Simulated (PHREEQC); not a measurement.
PHREEQC input (ion-association model, wateq4f.dat):

```
SOLUTION 1
  temp 25
  units mmol/kgw
  pH 7 charge
  S(6) 40.059
  Cu(2) 0.059
END
```

Output:

```
Initial solution 1.

-----------------------------Solution composition------------------------------

	Elements           Molality       Moles

	Cu(2)             5.900e-05   5.900e-05
	S(6)              4.006e-02   4.006e-02

----------------------------Description of solution----------------------------

                                       pH  =   1.356      Charge balance
                                       pe  =   4.000
                        Activity of water  =   0.998
                 Ionic strength (mol/kgw)  =   6.452e-02
                       Mass of water (kg)  =   1.000e+00
                 Total alkalinity (eq/kg)  =  -8.000e-02
                       Temperature (°C)  =  25.00
                  Electrical balance (eq)  =   3.029e-14
 Percent error, 100*(Cat-|An|)/(Cat+|An|)  =   0.00
                               Iterations  =   9
                                  Total H  = 1.110924e+02
                                  Total O  = 5.566645e+01

----------------------------Distribution of species----------------------------

                                               Log       Log       Log    mole V
   Species          Molality    Activity  Molality  Activity     Gamma  cm³/mol

   H+              5.218e-02   4.401e-02    -1.282    -1.356    -0.074      0.00
   OH-             2.861e-13   2.271e-13   -12.543   -12.644    -0.100     (0)
   H2O             5.551e+01   9.984e-01     1.744    -0.001     0.000     18.07
Cu(2)         5.900e-05
   Cu+2            3.999e-05   1.806e-05    -4.398    -4.743    -0.345     (0)
   CuSO4           1.901e-05   1.930e-05    -4.721    -4.715     0.006     (0)
   CuOH+           5.123e-12   4.096e-12   -11.290   -11.388    -0.097     (0)
   Cu(OH)2         1.913e-16   1.942e-16   -15.718   -15.712     0.006     (0)
   Cu2(OH)2+2      1.736e-17   7.343e-18   -16.760   -17.134    -0.374     (0)
   Cu(OH)3-        3.292e-28   2.655e-28   -27.483   -27.576    -0.093     (0)
   Cu(OH)4-2       2.841e-39   1.202e-39   -38.546   -38.920    -0.374     (0)
H(0)          2.702e-14
   H2              1.351e-14   1.371e-14   -13.869   -13.863     0.006     (0)
O(0)          0.000e+00
   O2              0.000e+00   0.000e+00   -64.662   -64.655     0.006     (0)
S(6)          4.006e-02
   HSO4-           2.782e-02   2.240e-02    -1.556    -1.650    -0.094     (0)
   SO4-2           1.222e-02   5.234e-03    -1.913    -2.281    -0.368     (0)
   CuSO4           1.901e-05   1.930e-05    -4.721    -4.715     0.006     (0)

------------------------------Saturation indices-------------------------------

  Phase               SI** log IAP   log K(298 K,   1 atm)

  Antlerite       -19.38    -11.09    8.29  Cu3(OH)4SO4
  Brochantite     -28.46    -13.12   15.34  Cu4(OH)6SO4
  Chalcanthite     -4.39     -7.03   -2.64  CuSO4:5H2O
  Cu(OH)2         -10.67     -2.03    8.64  Cu(OH)2
  CuOCuSO4        -20.59     -9.06   11.53  CuO:CuSO4
  CuSO4           -10.03     -7.02    3.01  CuSO4
  H2(g)           -10.71    -13.86   -3.15  H2
  H2O(g)           -1.51     -0.00    1.51  H2O
  Langite         -29.91    -13.12   16.79  Cu4(OH)6SO4:H2O
  O2(g)           -61.76    -64.66   -2.89  O2
  Tenorite         -9.65     -2.03    7.62  CuO

**For a gas, SI = log10(fugacity). Fugacity = pressure * phi / 1 atm.
  For ideal gases, phi = 1.
```

Precipitation was switched off in this run. Complexes and solids missing from the database can't appear. Rows of some solids may be left out of the saturation table. The pe isn't typed and stays at its default of 4, so the indices of metals, sulfur and redox gases mean little.
